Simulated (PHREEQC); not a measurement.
PHREEQC input (ion-association model, wateq4f.dat):

```
SOLUTION_MASTER_SPECIES
  Tma  Tma+  0  Tma  74.145  # tetramethylammonium, taken as a free cation
SOLUTION_SPECIES
  Tma+ = Tma+
    -log_k 0
    -gamma 4.0 0
SOLUTION 1
  temp 25
  units mol/kgw
  pH 7 charge
  Br 1.3
  F 0.00086
  N(-3) 0.00043
  Cl 0.00029
  Tma 0.00029
END
```

Output (species under 1e-12 mol/kgw left out):

```
Initial solution 1.

-----------------------------Solution composition------------------------------

	Elements           Molality       Moles

	Br                1.300e+00   1.300e+00
	Cl                2.900e-04   2.900e-04
	F                 8.600e-04   8.600e-04
	N(-3)             4.300e-04   4.300e-04
	Tma               2.900e-04   2.900e-04

----------------------------Description of solution----------------------------

                                       pH  =   0.019      Charge balance
                                       pe  =   4.000
                        Activity of water  =   0.956
                 Ionic strength (mol/kgw)  =   1.300e+00
                       Mass of water (kg)  =   1.000e+00
                 Total alkalinity (eq/kg)  =  -1.300e+00
                       Temperature (°C)  =  25.00
                  Electrical balance (eq)  =   1.139e-08
 Percent error, 100*(Cat-|An|)/(Cat+|An|)  =   0.00
                               Iterations  =  10
                                  Total H  = 1.123146e+02
                                  Total O  = 5.550622e+01

----------------------------Distribution of species----------------------------

                                               Log       Log       Log    mole V
   Species          Molality    Activity  Molality  Activity     Gamma  cm³/mol

   H+              1.300e+00   9.566e-01     0.114    -0.019    -0.133      0.00
   H2O             5.551e+01   9.558e-01     1.744    -0.020     0.000     18.07
Br            1.300e+00
   Br-             1.300e+00   1.099e+00     0.114     0.041    -0.073     (0)
Cl            2.900e-04
   Cl-             2.900e-04   1.699e-04    -3.538    -3.770    -0.232     (0)
F             8.600e-04
   HF              8.534e-04   1.151e-03    -3.069    -2.939     0.130     (0)
   H2F2            2.561e-06   3.454e-06    -5.592    -5.462     0.130     (0)
   F-              1.432e-06   8.025e-07    -5.844    -6.096    -0.252     (0)
   HF2-            6.328e-09   3.545e-09    -8.199    -8.450    -0.252     (0)
H(0)          9.605e-12
   H2              4.803e-12   6.479e-12   -11.319   -11.188     0.130     (0)
N(-3)         4.300e-04
   NH4+            4.300e-04   3.637e-04    -3.367    -3.439    -0.073     (0)
Tma           2.900e-04
   Tma+            2.900e-04   1.697e-04    -3.538    -3.770    -0.233     (0)

------------------------------Saturation indices-------------------------------

  Phase               SI** log IAP   log K(298 K,   1 atm)

  H2(g)            -8.04    -11.19   -3.15  H2
  H2O(g)           -1.53     -0.02    1.51  H2O
  NH3(g)          -14.43    -12.66    1.77  NH3
  O2(g)           -67.15    -70.04   -2.89  O2

**For a gas, SI = log10(fugacity). Fugacity = pressure * phi / 1 atm.
  For ideal gases, phi = 1.
```

This is a speciation only: nothing precipitates in the calculation. Ionic strength above about 0.7 mol/kgw puts this run outside the model's range. Species that the database lacks are ignored. (CH3)4N+ isn't in the database: it is added as a free cation with an ion size of 4 Å. Rows of some solids may be left out of the saturation table. The pe isn't typed and stays at its default of 4, so the indices of metals, sulfur and redox gases mean little.
